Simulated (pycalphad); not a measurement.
CALPHAD calculation (pycalphad, COST 507 light-alloy database (1999)), 1 atm. These are 1990s assessments: newer ones move some temperatures and phases.

Task: Which phases does Al-31 at.% Mg hold at 119 °C, with what compositions and amounts?

Result: fcc with 1.8 at.% Mg and ALMG_BETA with 38.9 at.% Mg. The lever rule gives (31 − 1.8)/(38.9 − 1.8) = 0.79 of ALMG_BETA and 0.21 of fcc.

Task: Which phases does Al-29 at.% Mg hold at 473 °C, with what compositions and amounts?

Result: fcc with 14.2 at.% Mg and liquid with 33.3 at.% Mg. The lever rule gives (29 − 14.2)/(33.3 − 14.2) = 0.78 of liquid and 0.22 of fcc.

Task: Which phases does Al-84 at.% Mg hold at 160 °C, with what compositions and amounts?

Result: ALMG_GAMMA with 58.6 at.% Mg and hcp with 98.1 at.% Mg. The lever rule gives (84 − 58.6)/(98.1 − 58.6) = 0.64 of hcp and 0.36 of ALMG_GAMMA.

Task: Which phases does Al-91 at.% Mg hold at 119 °C, with what compositions and amounts?

Result: ALMG_GAMMA with 58.6 at.% Mg and hcp with 98.8 at.% Mg. The lever rule gives (91 − 58.6)/(98.8 − 58.6) = 0.81 of hcp and 0.19 of ALMG_GAMMA.

Database names, with the compositions (at.%) that they take in these runs: ALMG_GAMMA: Mg 49-60 Al 40-51; ALMG_BETA: Al 61 Mg 39.
